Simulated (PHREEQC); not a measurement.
Part of a PHREEQC output (Pitzer model, pitzer.dat) (species under 1e-09 mol/kgw left out):

```
Initial solution 1.

-----------------------------Solution composition------------------------------

	Elements           Molality       Moles

	C(4)              1.100e-02   1.100e-02
	K                 1.100e-02   1.100e-02
	Na                1.800e-03   1.800e-03

----------------------------Description of solution----------------------------

                                       pH  =   9.456      Charge balance
                                       pe  =   4.000
    Specific Conductance (µS/cm,  25°C)  = 1424
                        Density (g/cm³)  =   0.99786
                               Volume (L)  =   1.00329
                        Activity of water  =   1.000
                 Ionic strength (mol/kgw)  =   1.457e-02
                       Mass of water (kg)  =   1.000e+00
                 Total alkalinity (eq/kg)  =   1.280e-02
                       Total CO2 (mol/kg)  =   1.100e-02
                       Temperature (°C)  =  25.00
                  Electrical balance (eq)  =  -5.874e-13
 Percent error, 100*(Cat-|An|)/(Cat+|An|)  =  -0.00
                               Iterations  =  11
                         Gamma iterations  =   3
                      Osmotic coefficient  =   0.95565
                         Density of water  =   0.99704
                                  Total H  = 1.110217e+02
                                  Total O  = 5.553924e+01

----------------------------Distribution of species----------------------------

                                                    MacInnes  MacInnes
                                MacInnes       Log       Log       Log    mole V
   Species          Molality    Activity  Molality  Activity     Gamma  cm³/mol

   OH-             3.258e-05   2.892e-05    -4.487    -4.539    -0.052     -4.01
   H2O             5.551e+01   9.996e-01     1.744    -0.000     0.000     18.07
C(4)          1.100e-02
   HCO3-           9.220e-03   8.238e-03    -2.035    -2.084    -0.049     24.85
   CO3-2           1.774e-03   1.078e-03    -2.751    -2.967    -0.216     -3.41
   CO2             6.321e-06   6.330e-06    -5.199    -5.199     0.001     34.43
K             1.100e-02
   K+              1.100e-02   9.695e-03    -1.959    -2.013    -0.055      9.09
Na            1.800e-03
   Na+             1.800e-03   1.678e-03    -2.745    -2.775    -0.031     -1.35

------------------------------Saturation indices-------------------------------

  Phase               SI** log IAP   log K(298 K,   1 atm)

  CO2(g)           -3.73     -5.20   -1.47  CO2
  H2O(g)           -1.50     -0.00    1.50  H2O
  Kalicinite       -4.50    -14.44   -9.94  KHCO3
  Nahcolite        -4.46    -15.20  -10.74  NaHCO3
  Natron           -7.69     -8.52   -0.82  Na2CO3:10H2O
  Trona           -12.33    -23.72  -11.38  Na3H(CO3)2:2H2O

**For a gas, SI = log10(fugacity). Fugacity = pressure * phi / 1 atm.
  For ideal gases, phi = 1.
```

Question: What share of the C does its main species hold, and what mean charge does dissolved C carry?

Answer: HCO3- holds 84 % of the C; over all its species the charge per C is -1.16.

No solid was allowed to form. Rows of some solids may be left out of the saturation table. The pe isn't typed and stays at its default of 4, so the indices of metals, sulfur and redox gases mean little.
